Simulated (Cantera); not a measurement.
A freely propagating, adiabatic, planar premixed flame of C2H6 : O2 : N2 = 1 : 2.69 : 10.5 (molar parts), unburnt at 348 K and 2.17 atm; mixture-averaged transport, grid criteria slope 0.08 and curve 0.16, no radiation.

Model: GRI-Mech 3.0 (53 species, 325 reactions), integrated in Cantera. Burning velocities carry a grid error of a few per cent, more on coarse grids.

Problem. What does this change do: inlet temperature 348 to 500 K?

Solution. 
```tsv
quantity	before	after
laminar burning velocity	32.9 cm/s	66.8 cm/s
thermal thickness	0.233 mm	0.185 mm
peak x(C2H)	2.96e-6	5.07e-6
peak x(H)	0.00587	0.00783
peak x(HCN)	2.71e-5	2.81e-5
```

Problem. What does this change do: C2H6 1 to 0.79 parts?

Solution. 
```
quantity                     before      after
------------------------  ---------  ---------
laminar burning velocity  32.9 cm/s  42.2 cm/s
thermal thickness          0.233 mm   0.200 mm
peak x(C2H)                 2.96e-6    1.46e-6
peak x(H)                   0.00587    0.00547
peak x(HCN)                 2.71e-5    4.27e-6
```
